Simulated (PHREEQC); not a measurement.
Ca(OH)2 is added in steps, without added water, to 1 kg of water holding 23 mmol/kgw NaH2PO4, 0.011 mmol/kgw H3AsO3 and 0.08 mmol/kgw Rb2SO4, at 20 °C. The system is closed to oxygen. CO2 from the air is kept out. The run lets Gypsum, Portlandite, Hydroxyapatite, Arsenolite, Mirabilite precipitate or redissolve, and no other solid.

Base run: PHREEQC, ion-association model, wateq4f.dat. Each further column changes one thing. The table gives Ca in solution (mol/kgw).

```tsv
Ca(OH)2 added (mol)	base	Debye-Hückel limiting law	metal-ligand complexes left out	all activity coefficients set to 1	Davies equation for every ion
0	0	0	0	0	0
0.00385	0.000411	0.000507	0.000257	0.000212	0.000421
0.00715	0.000199	___	___	0.000106	0.000204
0.011	9.80e-5	0.000123	4.63e-5	5.61e-5	0.000100
0.01485	4.56e-5	5.69e-5	1.92e-5	2.80e-5	4.66e-5
0.01815	1.34e-5	1.63e-5	4.72e-6	9.27e-6	1.36e-5
0.022	6.61e-6	6.20e-6	1.17e-8	___	6.60e-6
```

Q: Some entries are withheld; supply them.

A: 
- 0.00715, Debye-Hückel limiting law: 0.000250
- 0.00715, metal-ligand complexes left out: 0.000107
- 0.022, all activity coefficients set to 1: 8.11e-6

H3PO4, which wateq4f.dat lacks, is added to it with the constant of phreeqc.dat.
